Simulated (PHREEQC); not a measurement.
Part of a PHREEQC output (ion-association model, wateq4f.dat) (species under 1e-09 mol/kgw left out):

```
Initial solution 1.

-----------------------------Solution composition------------------------------

	Elements           Molality       Moles

	F                 5.500e-03   5.500e-03
	N(-3)             4.300e-03   4.300e-03
	P                 4.700e-02   4.700e-02
	Si                2.200e-07   2.200e-07

----------------------------Description of solution----------------------------

                                       pH  =   1.903      Charge balance
                                       pe  =   4.000
                        Activity of water  =   0.999
                 Ionic strength (mol/kgw)  =   1.831e-02
                       Mass of water (kg)  =   1.000e+00
                 Total alkalinity (eq/kg)  =  -4.820e-02
                       Temperature (°C)  =  25.00
                  Electrical balance (eq)  =   5.497e-16
 Percent error, 100*(Cat-|An|)/(Cat+|An|)  =   0.00
                               Iterations  =   9
                                  Total H  = 1.111718e+02
                                  Total O  = 5.569422e+01

----------------------------Distribution of species----------------------------

                                               Log       Log       Log    mole V
   Species          Molality    Activity  Molality  Activity     Gamma  cm³/mol

   H+              1.401e-02   1.250e-02    -1.854    -1.903    -0.049      0.00
   H2O             5.551e+01   9.988e-01     1.744    -0.001     0.000     18.07
F             5.500e-03
   HF              5.044e-03   5.065e-03    -2.297    -2.295     0.002     (0)
   F-              3.099e-04   2.701e-04    -3.509    -3.568    -0.060     (0)
   H2F2            6.657e-05   6.685e-05    -4.177    -4.175     0.002     (0)
   HF2-            6.023e-06   5.249e-06    -5.220    -5.280    -0.060     (0)
   SiF6-2          2.113e-07   1.256e-07    -6.675    -6.901    -0.226     (0)
N(-3)         4.300e-03
   NH4+            4.300e-03   3.763e-03    -2.367    -2.425    -0.058     (0)
P             4.700e-02
   H3PO4           2.901e-02   2.913e-02    -1.537    -1.536     0.002     (0)
   H2PO4-          1.799e-02   1.583e-02    -1.745    -1.801    -0.056     (0)
   HPO4-2          1.322e-07   7.859e-08    -6.879    -7.105    -0.226     (0)
Si            2.200e-07
   SiF6-2          2.113e-07   1.256e-07    -6.675    -6.901    -0.226     (0)
   H4SiO4          8.667e-09   8.704e-09    -8.062    -8.060     0.002     (0)

------------------------------Saturation indices-------------------------------

  Phase               SI** log IAP   log K(298 K,   1 atm)

  Chalcedony       -4.51     -8.06   -3.55  SiO2
  Cristobalite     -4.47     -8.06   -3.59  SiO2
  H2(g)           -11.81    -14.96   -3.15  H2
  H2O(g)           -1.51     -0.00    1.51  H2O
  NH3(g)          -11.54     -9.77    1.77  NH3
  O2(g)           -59.58    -62.47   -2.89  O2
  Quartz           -4.08     -8.06   -3.98  SiO2
  Silicagel        -5.04     -8.06   -3.02  SiO2
  SiO2(a)          -5.35     -8.06   -2.71  SiO2

**For a gas, SI = log10(fugacity). Fugacity = pressure * phi / 1 atm.
  For ideal gases, phi = 1.
```

### Question
What share of the Si does its main species hold, and what mean charge does dissolved Si carry?

### Answer
SiF6-2 holds 96 % of the Si; over all its species the charge per Si is -1.92.

Precipitation was switched off in this run. H3PO4, which wateq4f.dat lacks, is added to it with the constant of phreeqc.dat. SiF6-2 is the database's only silicon fluoride. Rows of some solids may be left out of the saturation table. The pe isn't typed and stays at its default of 4, so the indices of metals, sulfur and redox gases mean little.
